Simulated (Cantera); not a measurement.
Predominance diagram of Fe at 1425 K against the partial pressures of O2 and S2 (log10, bar). Source: NASA polynomial tables (part measured, part estimated), evaluated in Cantera. Candidates: Fe(γ), FeO(s), FeS(s), Fe2O3(s), Fe3O4(s). Only these pure phases compete in this equilibrium. FeO, FeS: taken at fixed stoichiometry.

```
log p(S2) \ log p(O2)
        columns: -12, -11.5, -10.9, -10.4, -9.8, -9.3, -8.7, -8.2, -7.6, -7.1, -6.5, -6, -5.5, -4.9, -4.4, -3.8, -3.3, -2.7, -2.2, -1.6, -1.1, -0.5, 0
      0  A A A A A A A B B B B B B B B B B B B B B B B
   -1.2  A A A A A A C C B B B B B B B B B B B B B B B
   -2.5  A A A D D D C C C B B B B B B B B B B B B B B
   -3.8  A D D D D D C C C C B B B B B B B B B B B B B
     -5  D D D D D D C C C C C C B B B B B B B B B B B
   -6.2  D D D D D D C C C C C C C B B B B B B B B B B
   -7.5  D D D D D D C C C C C C C C B B B B B B B B B
   -8.8  D D D D D D C C C C C C C C C B B B B B B B B
    -10  D D D D D D C C C C C C C C C C B B B B B B B
  -11.2  D D D D D D C C C C C C C C C C C B B B B B B
  -12.5  D D D D D D C C C C C C C C C C C E E B B B B
  -13.8  D D D D D D C C C C C C C C C C C E E E B B B
    -15  D D D D D D C C C C C C C C C C C E E E E B B
```

A: FeS(s); B: out of reach (another gas would pass 10 bar, or a non-metal would condense); C: Fe3O4(s); D: FeO(s); E: Fe2O3(s).
